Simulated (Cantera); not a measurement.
Feed: 1 mol Cu, 6.2 mol NH3, 0.76 mol CO, equilibrated at 9750 Torr.

Cantera equilibrium calculation (NASA polynomials, part measured and part estimated; ideal gas, pure solids and liquids). Candidate condensed phases: C, C6H6, C7H8, C8H18, Cu, CuO, Cu(OH)2, Cu2O, H2O; 139 gas species. Kinetics and transport are ignored. All values below are at 1250 K.

Base state: H2 0.677, N2 0.244, CO 0.0402, CH4 0.0190, H2O 0.0183, CO2 0.000697, NH3 0.000546, HCN 1.50e-5 (mole fractions); condensed: Cu(s).

**Question.** What changes in the equilibrium state with this change: pressure from 9750 Torr to 0.0750 Torr?

**Answer.** 
```
species       before     after
----------  --------  --------
H2             0.677     0.706
N2             0.244     0.235
CO            0.0402    0.0577
CH4           0.0190   1.92e-8
H2O           0.0183   1.75e-6
Cu           3.57e-9  0.000464
NH3         0.000546   4.40e-9
CO2         0.000697   9.15e-8
H            1.10e-7   4.06e-5
HCN          1.50e-5   1.81e-6
Cu(s), mol      1.00     0.994
```
